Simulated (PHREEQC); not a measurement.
## Brine

Consider water at 25 °C with 0.0056 mol/kgw MgCl2 and 0.11 mol/kgw KCl. Closed to the air; pH follows from the charge balance.

Equilibrium calculation in PHREEQC: Pitzer model, pitzer.dat.

Task: Give the saturation index SI = log(IAP/K) of Sylvite (KCl), Brucite (Mg(OH)2), before anything precipitates. Which could form?

Result: Sylvite -3.02; Brucite -5.94. All of them are undersaturated.

A positive SI says that a solid can form, not how fast.
